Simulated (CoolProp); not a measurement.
The fluid at 399.79 K and 2.29 MPa is throttled through a valve to 1.2 MPa with no heat exchange. The same conditions are run with several fluids, on thermodynamics alone (safety and materials aside).

Values from CoolProp's reference Helmholtz-energy equation of state of each fluid (R410A: Lemmon 2003; R143a: Lemmon and Jacobsen 2000; n-perfluorobutane: Gao 2022; CF3OCH3 (HFE-143m): Akasaka 2012; R1132(E): Akasaka 2024). Blends and air are pseudo-pure fits.

### Question
Rank R410A, R143a, n-perfluorobutane, CF3OCH3 (HFE-143m), R1132(E) by temperature change (K), highest first.

### Answer
R1132(E) (-8.2), R410A (-8.8), R143a (-8.9), CF3OCH3 (HFE-143m) (-11.8), n-perfluorobutane (-13.3)

```tsv
fluid	final density (kg/m³)
R410A	28.5
R143a	33.7
n-perfluorobutane	111
CF3OCH3 (HFE-143m)	42.2
R1132(E)	25.0
```
